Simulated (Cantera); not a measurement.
Input: 1 mol C2F6, 0.11 mol CH4, equilibrated at 0.0100 bar.

Equilibrium computed with Cantera from the NASA thermochemical tables; the gas is ideal and each condensed phase is pure. Candidate condensed phases: C, C6H6, C7H8, C8H18; 95 gas species. The feed counts by its element totals alone. Gases not in the tables: C2F6 and larger saturated fluorocarbons. Kinetics and transport are ignored. All values below are at 2425 K.

Base state: F 0.445, CF2 0.387, HF 0.111, CF4 0.0375, CF 0.0114, CF3 0.00829, C2F2 2.89e-5, C3 1.49e-5 (mole fractions); condensed: C(graphite).

Q: What changes in the equilibrium state with this change: 1.7 mol Cl2 added?

A: 
```tsv
species	before	after
Cl	0	0.437
F	0.445	0.305
CF2	0.387	0.182
CF4	0.0375	0.00827
HF	0.111	0.0565
CF	0.0114	0.00784
ClF	0	0.000280
Cl2	0	0.000239
C(graphite), mol	0.353	0.556
```
